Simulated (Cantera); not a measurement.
Input (Python, Cantera) and output of one run.

```python
import numpy as np
import cantera as ct

gas_names = """
    F FO FO2 F2 F2O FS2F,fluorodisu H HF HOF HO2 HSO3F H2 H2F2 H2O H2O2 H2S H2SO4 H3F3 H4F4 H5F5 H6F6
    H7F7 O OH O2 O3 S SF SF2 SF3 SF4 SF5 SF6 SH SO SOF2 SO2 SO2F2 SO3 S2 S2F2,thiothiony S2O S8
""".split()
cond_names = """
    H2O(s) H2O(L) H2SO4(L) S(cr1) S(cr2) S(L)
""".split()


# ... load() reads the species with a 1 bar reference pressure and builds the phases ...
atoms = {
    'SF6': {'S': 1, 'F': 6},
    'SO2': {'S': 1, 'O': 2},
    'H2': {'H': 2},
}
top_T = {}  # K; cautious upper limits of use, not melting points


# ... equilibrate(T, P, feed) seeds the gas with the atoms and calls Mixture.equilibrate('TP', solver="vcs", rtol=1e-11, max_steps=5000) ...
results = []
feed = {'SF6': 1, 'SO2': 0.013, 'H2': 1}  # mol
T = 1023  # K
P = 13332.2  # Pa
mix = equilibrate(T, P, feed)
results.append((T, P, feed, dict(zip(mix.species_names, mix.species_moles))))
print(gas.report(threshold=1e-06))
for i in range(1, mix.n_phases):
    print(f"{mix.phase(i).name:16s} {mix.phase_moles(i):12.5e} mol")
```

It prints:

```
       temperature   1023 K
          pressure   13332 Pa
           density   0.077617 kg/m^3
  mean mol. weight   49.518 kg/kmol
   phase of matter   gas

                          1 kg             1 kmol
                     ---------------   ---------------
          enthalpy       -8.0623e+06       -3.9923e+08  J
   internal energy       -8.2341e+06       -4.0774e+08  J
           entropy            6088.4        3.0149e+05  J/K
    Gibbs function       -1.4291e+07       -7.0765e+08  J
 heat capacity c_p            1109.8             54956  J/K
 heat capacity c_v            941.91             46642  J/K

                      mass frac. Y      mole frac. X     chem. pot. / RT
                     ---------------   ---------------   ---------------
   FS2F,fluorodisu        2.5942e-06         1.258e-06           -95.171
                HF           0.26872           0.66512            -57.21
              H2F2        1.7348e-06         2.147e-06           -114.42
               SF2         0.0054546         0.0038555           -76.617
               SF3           0.00701         0.0038978           -105.65
               SF4           0.66492           0.30472           -134.68
               SF5        2.9252e-05        1.1401e-05           -163.71
               SF6          0.034757          0.011784           -192.74
              SOF2           0.01486         0.0085509           -108.52
               SO2        3.8554e-06        2.9803e-06           -82.365
             SO2F2        9.2479e-05        4.4872e-05           -140.43
   S2F2,thiothiony         0.0041428         0.0020089           -95.171
     [  +31 minor]         7.387e-08        1.5302e-07

S(L)              0.00000e+00 mol
```

Cantera equilibrium calculation (NASA polynomials, part measured and part estimated; ideal gas, pure solids and liquids). The tables' values for SOF2, SF3, S2F2 (SSF2), SF5 are old estimates; treat these amounts as uncertain.
